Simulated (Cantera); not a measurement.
An adiabatic, constant-volume homogeneous reactor starts with C2H4 : O2 : N2 = 1 : 2.5 : 9.4 (molar parts), at 1750 K and 10.0 bar.

Computed with Cantera and GRI-Mech 3.0 (53 species, 325 reactions). GRI-Mech 3.0 was tuned for natural gas; its chemistry of ethylene as a main component is partial and can be far from experiment. Above 3000 K some thermodynamic fits are extrapolated.

Problem. Predict: time of steepest temperature rise; temperature at 0.500 s; equilibrium temperature; x(O2) at 0.500 s; x(OH) at 0.500 s; x(CH2O) at 0.500 s; x(HCN) at 0.500 s.

Solution. time of steepest temperature rise: 1.62 µs
temperature at 0.500 s: 3358 K
equilibrium temperature: 3358 K
x(O2) at 0.500 s: 0.0119 (gas-phase equilibrium 0.0119)
x(OH) at 0.500 s: 0.0238 (gas-phase equilibrium 0.0238)
x(CH2O) at 0.500 s: 2.16e-8 (gas-phase equilibrium 2.16e-8)
x(HCN) at 0.500 s: 1.46e-7 (gas-phase equilibrium 1.46e-7)
